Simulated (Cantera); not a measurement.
Cantera run, input and output.

```python
import numpy as np
import cantera as ct

gas = ct.Solution("gri30.yaml")
gas.TPX = 450, 13000, {'C2H6': 1, 'O2': 2.92, 'N2': 11}
flame = ct.FreeFlame(gas, width=0.17)
flame.set_refine_criteria(ratio=3, slope=0.08, curve=0.16)
flame.transport_model = "mixture-averaged"
flame.solve(loglevel=0, auto=True)
z, T = flame.grid, flame.T
thick = (T[-1] - T[0]) / np.gradient(T, z).max()
show = ['C2H6', 'O2', 'CH4', 'NO2', 'C2H4', 'H2']
print(f"laminar burning velocity  {flame.velocity[0] * 100:.3f} cm/s")
print(f"burnt temperature         {T[-1]:.1f} K")
print(f"thermal thickness         {thick * 1e3:.4f} mm")
print(f"grid points               {len(z)}")
z0 = z[flame.heat_release_rate.argmax()]
print(f"{'z/mm':>9s}{'T/K':>9s}{'u/(m/s)':>9s}" + "".join(f"{s:>11s}" for s in show))
rows = []
for k in (-3, -2, -1.5, -1, -0.5, -0.25, 0, 0.25, 0.5, 1, 2, 4, 8):
    zz = z0 + k * thick
    rows.append([k * thick, np.interp(zz, z, T), np.interp(zz, z, flame.velocity),
                 *(np.interp(zz, z, flame.X[gas.species_index(s)]) for s in show)])
    print(f"{rows[-1][0] * 1e3:9.3f}{rows[-1][1]:9.1f}{rows[-1][2]:9.3f}" + "".join(f"{x:11.3e}" for x in rows[-1][3:]))
```

Result:

```
laminar burning velocity  102.832 cm/s
burnt temperature         2248.2 K
thermal thickness         2.0618 mm
grid points               160
     z/mm      T/K  u/(m/s)       C2H6         O2        CH4        NO2       C2H4         H2
   -6.185    450.1    1.030  6.694e-02  1.954e-01  4.520e-07  7.153e-11  1.361e-07  1.389e-03
   -4.124    451.4    1.036  6.674e-02  1.948e-01  6.140e-06  1.370e-09  2.918e-06  4.408e-03
   -3.093    457.6    1.054  6.642e-02  1.935e-01  3.177e-05  8.858e-09  2.165e-05  8.408e-03
   -2.062    515.6    1.201  6.477e-02  1.877e-01  2.586e-04  7.737e-08  3.093e-04  1.688e-02
   -1.031    945.5    2.276  4.718e-02  1.495e-01  1.993e-03  1.180e-07  3.558e-03  3.120e-02
   -0.515   1375.0    3.407  2.023e-02  1.050e-01  3.425e-03  3.565e-08  6.272e-03  3.820e-02
    0.000   1757.5    4.452  1.511e-03  5.664e-02  2.218e-03  6.552e-09  3.175e-03  3.939e-02
    0.515   1925.4    4.898  9.942e-06  2.754e-02  3.791e-04  8.281e-10  2.593e-04  3.346e-02
    1.031   1964.8    4.988  1.309e-08  1.558e-02  2.993e-05  4.365e-10  7.289e-06  2.905e-02
    2.062   1983.0    5.011  9.558e-14  9.466e-03  1.395e-07  4.767e-10  5.093e-09  2.792e-02
    4.124   1997.1    5.029  8.180e-20  7.898e-03  2.267e-11  5.014e-10  1.023e-13  2.880e-02
    8.247   2013.7    5.063  2.773e-24  7.345e-03  4.118e-15  5.568e-10  4.844e-18  2.880e-02
   16.495   2040.3    5.120  4.381e-30  6.665e-03  1.281e-16  6.825e-10  7.173e-24  2.829e-02
```

Computed with Cantera and GRI-Mech 3.0 (53 species, 325 reactions). Burning velocities carry a grid error of a few per cent, more on coarse grids.
